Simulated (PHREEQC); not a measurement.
PHREEQC input (ion-association model, phreeqc.dat):

```
SOLUTION 1
  temp 25
  units mmol/kgw
  pH 7 charge
  C(4) 7.4
  Na 7.5158
  Cl 0.0118
END
```

Output (species under 1e-10 mol/kgw left out):

```
Initial solution 1.

-----------------------------Solution composition------------------------------

	Elements           Molality       Moles

	C(4)              7.400e-03   7.400e-03
	Cl                1.180e-05   1.180e-05
	Na                7.516e-03   7.516e-03

----------------------------Description of solution----------------------------

                                       pH  =   8.488      Charge balance
                                       pe  =   4.000
    Specific Conductance (µS/cm,  25°C)  = 668
                        Density (g/cm³)  =   0.99750
                               Volume (L)  =   1.00313
                        Activity of water  =   1.000
                 Ionic strength (mol/kgw)  =   7.613e-03
                       Mass of water (kg)  =   1.000e+00
                 Total alkalinity (eq/kg)  =   7.504e-03
                       Total CO2 (mol/kg)  =   7.400e-03
                       Temperature (°C)  =  25.00
                  Electrical balance (eq)  =   4.906e-18
 Percent error, 100*(Cat-|An|)/(Cat+|An|)  =   0.00
                               Iterations  =   8
                                  Total H  = 1.110196e+02
                                  Total O  = 5.552837e+01

----------------------------Distribution of species----------------------------

                                               Log       Log       Log    mole V
   Species          Molality    Activity  Molality  Activity     Gamma  cm³/mol

   OH-             3.420e-06   3.115e-06    -5.466    -5.506    -0.040     -4.05
   H+              3.524e-09   3.248e-09    -8.453    -8.488    -0.035      0.00
   H2O             5.551e+01   9.997e-01     1.744    -0.000     0.000     18.07
C(4)          7.400e-03
   HCO3-           7.178e-03   6.569e-03    -2.144    -2.183    -0.039     24.75
   CO3-2           1.353e-04   9.485e-05    -3.869    -4.023    -0.154     -5.06
   CO2             4.790e-05   4.798e-05    -4.320    -4.319     0.001     34.43
   NaHCO3          2.519e-05   2.524e-05    -4.599    -4.598     0.001      1.80
   NaCO3-          1.322e-05   1.207e-05    -4.879    -4.918    -0.040     -0.95
Cl            1.180e-05
   Cl-             1.180e-05   1.076e-05    -4.928    -4.968    -0.040     18.13
Na            7.516e-03
   Na+             7.477e-03   6.832e-03    -2.126    -2.165    -0.039     -1.40
   NaHCO3          2.519e-05   2.524e-05    -4.599    -4.598     0.001      1.80
   NaCO3-          1.322e-05   1.207e-05    -4.879    -4.918    -0.040     -0.95

------------------------------Saturation indices-------------------------------

  Phase               SI** log IAP   log K(298 K,   1 atm)

  CO2(g)           -2.85     -4.32   -1.47  CO2
  H2(g)           -25.03    -28.13   -3.10  H2
  H2O(g)           -1.50     -0.00    1.50  H2O
  Halite           -8.70     -7.13    1.57  NaCl
  O2(g)           -33.23    -36.13   -2.89  O2

**For a gas, SI = log10(fugacity). Fugacity = pressure * phi / 1 atm.
  For ideal gases, phi = 1.
```

This is a speciation only: nothing precipitates in the calculation. Rows of some solids may be left out of the saturation table. The pe isn't typed and stays at its default of 4, so the indices of metals, sulfur and redox gases mean little.
